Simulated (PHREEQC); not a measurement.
30 mol of Halite (NaCl) is brought to equilibrium with 1 kg of water holding 1.4 mol KCl, with rising amounts of KHSO4, at 25 °C. No CO2 enters from the air. Solids allowed: Halite, Arcanite, Glaserite, Mirabilite, Misenite, Sylvite, Thenardite. Others were left out.

Model: Pitzer model, pitzer.dat, run in PHREEQC.

Q: Predict pH, HSO4- (mol/kgw), SO4-2 (mol/kgw) at KHSO4 added (mol) = 0.1, 0.125, 0.175, 0.2.

A: 
| KHSO4 added (mol) | pH | HSO4- (mol/kgw) | SO4-2 (mol/kgw) |
|---|---|---|---|
| 0.1 | 0.36 | 0.0467 | 0.0533 |
| 0.125 | 0.30 | 0.0632 | 0.0618 |
| 0.175 | 0.20 | 0.0983 | 0.0767 |
| 0.2 | 0.16 | 0.117 | 0.0833 |

Species that the database lacks are ignored. In brines, pH and single-ion activities rest on the MacInnes convention.
